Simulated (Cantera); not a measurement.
A freely propagating, adiabatic, planar premixed flame of CH4 : C2H6 : O2 : N2 = 1 : 0.14 : 2.71 : 10.2 (molar parts), equivalence ratio 0.92, unburnt at 348 K and 1280 Torr; mixture-averaged transport, grid criteria slope 0.08 and curve 0.16, no radiation.

Detailed kinetics in Cantera: GRI-Mech 3.0 (53 species, 325 reactions). Burning velocities carry a grid error of a few per cent, more on coarse grids.

x: mole fraction of selected species; z is measured from the peak of heat release.

| z (mm) | T (K) | u (m/s) | x CH4 | x C2H6 | x O2 | x H2O2 | x H2O | x CH2O |
|---|---|---|---|---|---|---|---|---|
| -0.861 | 348 | 0.387 | 0.0711 | 0.00996 | 0.193 | 2.54e-8 | 2.29e-5 | 3.63e-8 |
| -0.574 | 350 | 0.390 | 0.0709 | 0.00995 | 0.192 | 3.88e-7 | 0.000291 | 8.68e-7 |
| -0.431 | 359 | 0.400 | 0.0704 | 0.00992 | 0.192 | 2.18e-6 | 0.00146 | 6.56e-6 |
| -0.287 | 424 | 0.475 | 0.0672 | 0.00972 | 0.187 | 1.53e-5 | 0.00954 | 8.19e-5 |
| -0.144 | ___ | 0.976 | ___ | ___ | ___ | ___ | ___ | ___ |
| -0.0718 | 1290 | 1.48 | 0.0265 | 0.00309 | 0.109 | 3.22e-5 | 0.0969 | 0.00121 |
| 0 | 1692 | 1.95 | 0.00594 | 0.000165 | 0.0630 | 1.56e-6 | 0.136 | 0.000549 |
| 0.0718 | 1852 | 2.13 | 0.000300 | 2.25e-7 | 0.0387 | 5.59e-7 | 0.150 | 5.47e-5 |
| 0.144 | 1912 | 2.18 | ___ | <1e-8 | ___ | ___ | 0.153 | ___ |
| 0.287 | 1984 | 2.25 | <1e-8 | <1e-8 | 0.0265 | 3.52e-7 | 0.155 | <1e-8 |
| 0.574 | 2062 | 2.33 | <1e-8 | <1e-8 | 0.0231 | 2.44e-7 | 0.160 | <1e-8 |
| 1.15 | 2129 | 2.40 | <1e-8 | <1e-8 | 0.0203 | 1.67e-7 | 0.164 | <1e-8 |
| 2.30 | 2174 | 2.44 | <1e-8 | <1e-8 | 0.0183 | 1.22e-7 | 0.167 | <1e-8 |

Q: Fill in the missing entries.

A: 
- -0.144, T (K): 859
- -0.144, x CH4: 0.0473
- -0.144, x C2H6: 0.00700
- -0.144, x O2: 0.151
- -0.144, x H2O2: 5.57e-5
- -0.144, x H2O: 0.0553
- -0.144, x CH2O: 0.000935
- 0.144, x CH4: 7.29e-6
- 0.144, x O2: 0.0312
- 0.144, x H2O2: 4.67e-7
- 0.144, x CH2O: 1.60e-6
